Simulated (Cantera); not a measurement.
# Gas-phase reforming

An isothermal, constant-pressure homogeneous reactor starts with CH4 : CO2 : N2 = 1 : 1 : 0.025 (molar parts), at 2175 K and 15.0 bar.

Model: GRI-Mech 3.0 (53 species, 325 reactions), integrated in Cantera. The pressure lies above the range GRI-Mech 3.0 was tuned for (to about 10 atm).

```
t (s)        x CH4     x CO2    x HCO    x CH2     x OH   x CH2O     x HO2
--------  --------  --------  -------  -------  -------  -------  --------
2.00e-5     0.0892     0.244  1.01e-6  1.01e-5  4.12e-5  5.79e-5  1.58e-10
5.79e-5     0.0335     0.112  9.01e-7  8.59e-6  6.86e-5  3.04e-5  1.66e-10
0.000168    0.0182    0.0497  1.01e-6  6.17e-6  6.63e-5  1.47e-5  1.11e-10
0.000485    0.0143    0.0307  1.16e-6  3.24e-6  4.06e-5  5.95e-6  3.79e-11
0.00140    0.00960    0.0162  1.35e-6  1.46e-6  2.08e-5  2.49e-6  9.50e-12
0.00406    0.00556   0.00734  1.49e-6  6.32e-7  9.27e-6  1.60e-6  1.85e-12
0.0118     0.00299   0.00293  1.58e-6  2.90e-7  3.68e-6  1.47e-6    <1e-12
0.0340     0.00160   0.00109  1.62e-6  1.45e-7  1.36e-6  1.47e-6    <1e-12
0.0985    0.000853  0.000394  1.63e-6  7.61e-8  4.94e-7  1.48e-6    <1e-12
0.285     0.000485  0.000165  1.64e-6  4.31e-8  2.07e-7  1.48e-6    <1e-12
0.825     0.000376  0.000114  1.64e-6  3.33e-8  1.43e-7  1.49e-6    <1e-12
2.39      0.000369  0.000112  1.64e-6  3.27e-8  1.41e-7  1.49e-6    <1e-12
6.91      0.000364  0.000114  1.64e-6  3.23e-8  1.43e-7  1.49e-6    <1e-12
20.0      0.000350  0.000118  1.64e-6  3.10e-8  1.48e-7  1.48e-6    <1e-12
```
x: mole fraction; the columns are a selection and need not sum to one.

Equilibrium at this temperature and pressure: CH4 0.000279, CO2 0.000159, HCO 1.64e-6, CH2 2.47e-8, OH 1.99e-7, CH2O 1.48e-6, HO2 <1e-12 (gas phase only).
